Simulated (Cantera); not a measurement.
A closed system holds: 1 mol Si, 9.3 mol CO, a varied amount of H2, equilibrated at 1.00 bar.

Cantera equilibrium calculation (NASA polynomials, part measured and part estimated; ideal gas, pure solids and liquids). Candidate condensed phases: C, C6H6, C7H8, C8H18, H2O, Si, SiC, SiO2; 123 gas species. Mutual solubility and eutectic melting of coexisting phases are not modelled. The tables hold silica as quartz up to 1696 K and as liquid above; real silica turns to tridymite and cristobalite and melts near 1996 K. The numbers say what is thermodynamically allowed, not how fast it happens.

What condenses at these points (T in °C, n(H2) in mol): (1450, 210); (1250, 180); (950, 100); (1350, 180); (1050, 70); (850, 33); (650, 100); (1350, 48)?


```
T (°C)  n(H2) in mol  condensed phases  Si condensed (%)
------  ------------  ----------------  ----------------
1450             210               SiC              47.7
1250             180          C + SiO2              98.9
950              100          C + SiO2             100.0
1350             180        SiC + SiO2              88.1
1050              70          C + SiO2             100.0
850               33          C + SiO2             100.0
650              100              SiO2             100.0
1350              48    C + SiC + SiO2              97.6
```
